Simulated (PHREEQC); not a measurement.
Part of a PHREEQC output (ion-association model, phreeqc.dat) (species under 1e-09 mol/kgw left out):

```
Initial solution 1.

-----------------------------Solution composition------------------------------

	Elements           Molality       Moles

	Ca                1.500e-04   1.500e-04
	F                 7.300e-04   7.300e-04
	Na                7.300e-04   7.300e-04
	S(6)              1.500e-04   1.500e-04
	Si                1.100e-05   1.100e-05

----------------------------Description of solution----------------------------

                                       pH  =   7.118      Charge balance
                                       pe  =   4.000
    Specific Conductance (µS/cm,  25°C)  = 113
                        Density (g/cm³)  =   0.99710
                               Volume (L)  =   1.00296
                        Activity of water  =   1.000
                 Ionic strength (mol/kgw)  =   1.318e-03
                       Mass of water (kg)  =   1.000e+00
                 Total alkalinity (eq/kg)  =   8.185e-20
                       Temperature (°C)  =  25.00
                  Electrical balance (eq)  =  -5.423e-19
 Percent error, 100*(Cat-|An|)/(Cat+|An|)  =  -0.00
                               Iterations  =   4
                                  Total H  = 1.110125e+02
                                  Total O  = 5.550686e+01

----------------------------Distribution of species----------------------------

                                               Log       Log       Log    mole V
   Species          Molality    Activity  Molality  Activity     Gamma  cm³/mol

   OH-             1.382e-07   1.327e-07    -6.859    -6.877    -0.018     -4.10
   H+              7.929e-08   7.629e-08    -7.101    -7.118    -0.017      0.00
   H2O             5.551e+01   1.000e+00     1.744    -0.000     0.000     18.07
Ca            1.500e-04
   Ca+2            1.472e-04   1.254e-04    -3.832    -3.902    -0.070    -18.13
   CaSO4           2.785e-06   2.786e-06    -5.555    -5.555     0.000      7.50
F             7.300e-04
   F-              7.296e-04   7.004e-04    -3.137    -3.155    -0.018     -1.31
   NaF             2.822e-07   2.823e-07    -6.549    -6.549     0.000      7.26
   HF              8.011e-08   8.014e-08    -7.096    -7.096     0.000     12.50
Na            7.300e-04
   Na+             7.293e-04   7.004e-04    -3.137    -3.155    -0.018     -1.47
   NaSO4-          4.564e-07   4.385e-07    -6.341    -6.358    -0.017     13.78
   NaF             2.822e-07   2.823e-07    -6.549    -6.549     0.000      7.26
S(6)          1.500e-04
   SO4-2           1.468e-04   1.249e-04    -3.833    -3.903    -0.070     14.53
   CaSO4           2.785e-06   2.786e-06    -5.555    -5.555     0.000      7.50
   NaSO4-          4.564e-07   4.385e-07    -6.341    -6.358    -0.017     13.78
Si            1.100e-05
   H4SiO4          1.098e-05   1.098e-05    -4.959    -4.959     0.000     52.08
   H3SiO4-         2.210e-08   2.122e-08    -7.656    -7.673    -0.018     27.98

------------------------------Saturation indices-------------------------------

  Phase               SI** log IAP   log K(298 K,   1 atm)

  Chalcedony       -1.41     -4.96   -3.55  SiO2
  Fluorite          0.39    -10.21  -10.60  CaF2
  Gypsum           -3.22     -7.81   -4.58  CaSO4:2H2O
  H2(g)           -22.28    -25.39   -3.10  H2
  H2O(g)           -1.50     -0.00    1.50  H2O
  O2(g)           -38.72    -41.61   -2.89  O2
  Quartz           -0.98     -4.96   -3.98  SiO2
  SiO2(a)          -2.25     -4.96   -2.71  SiO2

**For a gas, SI = log10(fugacity). Fugacity = pressure * phi / 1 atm.
  For ideal gases, phi = 1.
```

Task: What share of the Ca does its main species hold, and what mean charge does dissolved Ca carry?

Result: Ca+2 holds 98 % of the Ca; over all its species the charge per Ca is 1.96.

No solid was allowed to form. Saturation is exceeded, for instance for Fluorite; the values hold only as long as no solid forms. Complexes and solids missing from the database can't appear. SiF6-2 is the database's only silicon fluoride. Rows of some solids may be left out of the saturation table. The pe isn't typed and stays at its default of 4, so the indices of metals, sulfur and redox gases mean little.
